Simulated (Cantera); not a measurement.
# Dilute partial oxidation

An isothermal, constant-pressure homogeneous reactor starts with 1.35 % CH2O, 2.22 % O2, 96.4 % N2, equivalence ratio 0.61, at 1300 K and 2700 Torr.

Computed with Cantera and GRI-Mech 3.0 (53 species, 325 reactions).

```
t (s)       x CH2O     x O2     x HO2    x H2O2     x CH3      x NO
--------  --------  -------  --------  --------  --------  --------
1.00e-5     0.0135   0.0222   4.02e-6   6.72e-7    <1e-12    <1e-12
4.24e-5     0.0134   0.0221   3.31e-5   1.33e-5  1.91e-11    <1e-12
0.000180   0.00544   0.0192  0.000316  0.000336   1.78e-9  4.59e-12
0.000763  3.74e-11   0.0117   9.01e-6   4.03e-7    <1e-12   4.85e-7
0.00324     <1e-12  0.00925   3.83e-6   1.32e-7    <1e-12   6.05e-7
0.0137      <1e-12  0.00872   5.17e-7   1.71e-8    <1e-12   6.25e-7
0.0583      <1e-12  0.00868   2.58e-8   1.59e-9    <1e-12   6.43e-7
0.247       <1e-12  0.00868   2.75e-9  2.66e-10    <1e-12   6.54e-7
1.05        <1e-12  0.00868   1.75e-9  1.33e-10    <1e-12   6.55e-7
4.45        <1e-12  0.00868   1.74e-9  1.31e-10    <1e-12   6.55e-7
18.9        <1e-12  0.00868   1.74e-9  1.31e-10    <1e-12   6.56e-7
80.0        <1e-12  0.00868   1.74e-9  1.31e-10    <1e-12   6.58e-7
```
x: mole fraction; the columns are a selection and need not sum to one.

Equilibrium at this temperature and pressure: CH2O <1e-12, O2 0.00863, HO2 1.73e-9, H2O2 1.31e-10, CH3 <1e-12, NO 8.93e-5 (gas phase only).
